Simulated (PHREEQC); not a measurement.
PHREEQC input (ion-association model, wateq4f.dat):

```
SOLUTION 1
  temp 56
  units mol/kgw
  pH 7 charge
  Se(6) 0.002
  Na 0.0041
  C(4) 0.0001
  Cl 0.009
  Fe(3) 0.003
END
```

Output:

```
Initial solution 1.

-----------------------------Solution composition------------------------------

	Elements           Molality       Moles

	C(4)              1.000e-04   1.000e-04
	Cl                9.000e-03   9.000e-03
	Fe(3)             3.000e-03   3.000e-03
	Na                4.100e-03   4.100e-03
	Se(6)             2.000e-03   2.000e-03

----------------------------Description of solution----------------------------

                                       pH  =   2.605      Charge balance
                                       pe  =   4.000
                        Activity of water  =   1.000
                 Ionic strength (mol/kgw)  =   1.777e-02
                       Mass of water (kg)  =   1.000e+00
                 Total alkalinity (eq/kg)  =  -5.900e-03
                       Total CO2 (mol/kg)  =   1.000e-04
                       Temperature (°C)  =  56.00
                  Electrical balance (eq)  =   3.211e-14
 Percent error, 100*(Cat-|An|)/(Cat+|An|)  =   0.00
                               Iterations  =  10
                                  Total H  = 1.110187e+02
                                  Total O  = 5.551760e+01

----------------------------Distribution of species----------------------------

                                               Log       Log       Log    mole V
   Species          Molality    Activity  Molality  Activity     Gamma  cm³/mol

   H+              2.798e-03   2.485e-03    -2.553    -2.605    -0.052      0.00
   OH-             3.470e-11   3.005e-11   -10.460   -10.522    -0.062     (0)
   H2O             5.551e+01   9.996e-01     1.744    -0.000     0.000     18.29
C(4)          1.000e-04
   CO2             9.998e-05   1.004e-04    -4.000    -3.998     0.002     (0)
   HCO3-           2.386e-08   2.087e-08    -7.622    -7.681    -0.058     (0)
   NaHCO3          4.174e-11   4.191e-11   -10.379   -10.378     0.002     (0)
   CO3-2           1.006e-15   5.887e-16   -14.997   -15.230    -0.233     (0)
   NaCO3-          1.845e-16   1.614e-16   -15.734   -15.792    -0.058     (0)
Cl            9.000e-03
   Cl-             8.916e-03   7.727e-03    -2.050    -2.112    -0.062     (0)
   FeCl+2          8.206e-05   4.765e-05    -4.086    -4.322    -0.236     (0)
   FeCl2+          7.767e-07   6.753e-07    -6.110    -6.171    -0.061     (0)
   FeCl3           5.197e-10   5.218e-10    -9.284    -9.282     0.002     (0)
Fe(3)         3.000e-03
   FeOH+2          1.959e-03   1.137e-03    -2.708    -2.944    -0.236     (0)
   Fe(OH)2+        5.024e-04   4.394e-04    -3.299    -3.357    -0.058     (0)
   Fe+3            2.438e-04   8.384e-05    -3.613    -4.077    -0.464     (0)
   Fe2(OH)2+4      1.024e-04   1.091e-05    -3.990    -4.962    -0.972     (0)
   FeCl+2          8.206e-05   4.765e-05    -4.086    -4.322    -0.236     (0)
   Fe3(OH)4+5      2.482e-06   7.506e-08    -5.605    -7.125    -1.519     (0)
   FeCl2+          7.767e-07   6.753e-07    -6.110    -6.171    -0.061     (0)
   Fe(OH)3         7.712e-08   7.743e-08    -7.113    -7.111     0.002     (0)
   FeCl3           5.197e-10   5.218e-10    -9.284    -9.282     0.002     (0)
   Fe(OH)4-        1.004e-13   8.781e-14   -12.998   -13.056    -0.058     (0)
H(0)          6.585e-17
   H2              3.292e-17   3.306e-17   -16.482   -16.481     0.002     (0)
Na            4.100e-03
   Na+             4.100e-03   3.572e-03    -2.387    -2.447    -0.060     (0)
   NaHCO3          4.174e-11   4.191e-11   -10.379   -10.378     0.002     (0)
   NaCO3-          1.845e-16   1.614e-16   -15.734   -15.792    -0.058     (0)
O(0)          0.000e+00
   O2              0.000e+00   0.000e+00   -50.358   -50.357     0.002     (0)
Se(6)         2.000e-03
   SeO4-2          1.720e-03   9.826e-04    -2.765    -3.008    -0.243     (0)
   HSeO4-          2.802e-04   2.436e-04    -3.553    -3.613    -0.061     (0)

------------------------------Saturation indices-------------------------------

  Phase               SI** log IAP   log K(329 K,   1 atm)

  CO2(g)           -2.24     -4.00   -1.76  CO2
  Fe(OH)2.7Cl.3     5.36      2.32   -3.04  Fe(OH)2.7Cl0.3
  Fe(OH)3(a)       -1.15      3.74    4.89  Fe(OH)3
  Goethite          5.74      3.74   -2.00  FeOOH
  H2(g)           -13.21    -16.48   -3.27  H2
  H2O(g)           -0.78     -0.00    0.78  H2O
  Halite           -6.20     -4.56    1.65  NaCl
  Hematite         13.61      7.47   -6.14  Fe2O3
  Maghemite         1.09      7.47    6.39  Fe2O3
  Nahcolite        -9.84    -10.13   -0.29  NaHCO3
  Natron          -19.90    -20.13   -0.22  Na2CO3:10H2O
  O2(g)           -47.30    -50.36   -3.05  O2
  Thermonatrite   -20.06    -20.12   -0.07  Na2CO3:H2O
  Trona           -28.21    -30.25   -2.04  NaHCO3:Na2CO3:2H2O

**For a gas, SI = log10(fugacity). Fugacity = pressure * phi / 1 atm.
  For ideal gases, phi = 1.
```

This is a speciation only: nothing precipitates in the calculation. Saturation is exceeded, for instance for Hematite (slow to form), Goethite (slow to form); the values hold only as long as no solid forms. Species that the database lacks are ignored. Away from 25 °C the constants follow the database's enthalpies or fits; those with neither stay at their 25 °C values. Rows of some solids may be left out of the saturation table. The pe isn't typed and stays at its default of 4, so the indices of metals, sulfur and redox gases mean little. Solids whose constants lack an enthalpy keep their 25 °C log K in the table.
